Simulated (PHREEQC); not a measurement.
PHREEQC input (ion-association model, phreeqc.dat):

```
SOLUTION 1
  temp 25
  units mol/kgw
  pH 7 charge
  Cl 0.15
  K 0.15
END
```

Output (species under 1e-10 mol/kgw left out):

```
Initial solution 1.

-----------------------------Solution composition------------------------------

	Elements           Molality       Moles

	Cl                1.500e-01   1.500e-01
	K                 1.500e-01   1.500e-01

----------------------------Description of solution----------------------------

                                       pH  =   6.976      Charge balance
                                       pe  =   4.000
    Specific Conductance (µS/cm,  25°C)  = 18169
                        Density (g/cm³)  =   1.00403
                               Volume (L)  =   1.00712
                        Activity of water  =   0.995
                 Ionic strength (mol/kgw)  =   1.500e-01
                       Mass of water (kg)  =   1.000e+00
                 Total alkalinity (eq/kg)  =   8.076e-19
                       Temperature (°C)  =  25.00
                  Electrical balance (eq)  =   1.601e-13
 Percent error, 100*(Cat-|An|)/(Cat+|An|)  =   0.00
                               Iterations  =   4
                                  Total H  = 1.110124e+02
                                  Total O  = 5.550622e+01

----------------------------Distribution of species----------------------------

                                               Log       Log       Log    mole V
   Species          Molality    Activity  Molality  Activity     Gamma  cm³/mol

   OH-             1.306e-07   9.533e-08    -6.884    -7.021    -0.137     -3.61
   H+              1.306e-07   1.056e-07    -6.884    -6.976    -0.092      0.00
   H2O             5.551e+01   9.949e-01     1.744    -0.002     0.000     18.07
Cl            1.500e-01
   Cl-             1.500e-01   1.105e-01    -0.824    -0.956    -0.133     18.40
K             1.500e-01
   K+              1.500e-01   1.101e-01    -0.824    -0.958    -0.134      9.30

------------------------------Saturation indices-------------------------------

  Phase               SI** log IAP   log K(298 K,   1 atm)

  H2(g)           -22.00    -25.10   -3.10  H2
  H2O(g)           -1.51     -0.00    1.50  H2O
  O2(g)           -39.29    -42.18   -2.89  O2
  Sylvite          -2.81     -1.91    0.90  KCl

**For a gas, SI = log10(fugacity). Fugacity = pressure * phi / 1 atm.
  For ideal gases, phi = 1.
```

This is a speciation only: nothing precipitates in the calculation. Species that the database lacks are ignored. Rows of some solids may be left out of the saturation table. The pe isn't typed and stays at its default of 4, so the indices of metals, sulfur and redox gases mean little.
